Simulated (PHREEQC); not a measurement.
# Metal-bearing waste water: speciation

Solution (20 °C): 0.029 mol/kgw Pb(NO3)2, 0.0017 mol/kgw CaCl2, 0.015 mol/kgw HCl and 0.0016 mol/kgw Na2SO4. Closed to the air; pH follows from the charge balance.

Computed with PHREEQC (ion-association model, phreeqc.dat).

Problem. Give the saturation index SI = log(IAP/K) of Anglesite (PbSO4), Gypsum (CaSO4:2H2O), before anything precipitates. Which could form?

Solution. Anglesite +1.98; Gypsum -2.29. Supersaturated: Anglesite. (pH 1.91.)
